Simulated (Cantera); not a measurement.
An isothermal, constant-pressure homogeneous reactor starts with CH2O : O2 : N2 = 0.0063 : 0.015 : 0.15 (molar parts), at 1500 K and 4.93 atm.

Cantera simulation using GRI-Mech 3.0 (53 species, 325 reactions); the numbers are that mechanism's predictions, not measurements. The temperature is held fixed by assumption; the heat of reaction is taken as removed at once.

x: mole fraction; the columns are a selection and need not sum to one.

```csv
t (s),x CH2O,x O2,x H,x N2O,x H2O2
4.00e-5,0.000680,0.0706,___,8.20e-8,1.94e-5
0.000169,1.09e-11,0.0542,___,1.96e-6,7.14e-7
0.000711,<1e-12,0.0511,___,2.70e-6,1.60e-7
0.00300,<1e-12,0.0508,___,2.32e-6,2.05e-8
0.0126,<1e-12,0.0508,___,7.44e-7,4.38e-9
0.0533,<1e-12,0.0508,2.96e-9,9.49e-8,3.85e-9
0.225,<1e-12,0.0508,2.95e-9,9.20e-8,3.85e-9
0.949,<1e-12,0.0508,2.95e-9,9.20e-8,3.85e-9
4.00,<1e-12,0.0508,2.95e-9,9.20e-8,3.85e-9
```

Q: Some entries are withheld; supply them.

A: 
- 4.00e-5, x H: 0.000133
- 0.000169, x H: 7.97e-5
- 0.000711, x H: 2.88e-6
- 0.00300, x H: 5.73e-8
- 0.0126, x H: 3.67e-9
